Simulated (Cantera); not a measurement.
Input: 1 mol Si2H6, 1.7 mol NO, 0.37 mol O3.

Cantera equilibrium calculation (NASA polynomials, part measured and part estimated; ideal gas, pure solids and liquids). Candidate condensed phases: H2O, Si, SiO2, Si2N2O, Si3N4; 35 gas species. The feed counts by its element totals alone. Mutual solubility and eutectic melting of coexisting phases are not modelled. The tables hold silica as quartz up to 1696 K and as liquid above; real silica turns to tridymite and cristobalite and melts near 1996 K. Rates play no part.

Stable condensed phases, one row left out:

```
T in K \ P in Pa
              5     17     59    210    710   2400   8400  29000 100000
   2023       A      A      A      B      B      B      B      B      C
   1923       A      B      B      B      B      B      B      C      C
   1723       B      B      B      B      B      C      C      C      C
   1623       B      B      B      B      C      C      C      C      C
   1523       B      B      C      C      C      C      C      C      C
   1423       B      C      C      C      C      C      C      C      C
   1323       C      C      C      C      C      C      C      C      C
   1223       C      C      C      C      C      C      C      C      C
   1123       C      C      C      C      C      C      C      C      C
```

A: gas only; B: SiO2; C: SiO2 + Si2N2O.

### Question
Give the row for 1823 K.

### Answer
5: SiO2; 17: SiO2; 59: SiO2; 210: SiO2; 710: SiO2; 2400: SiO2; 8400: SiO2 + Si2N2O; 29000: SiO2 + Si2N2O; 100000: SiO2 + Si2N2O.
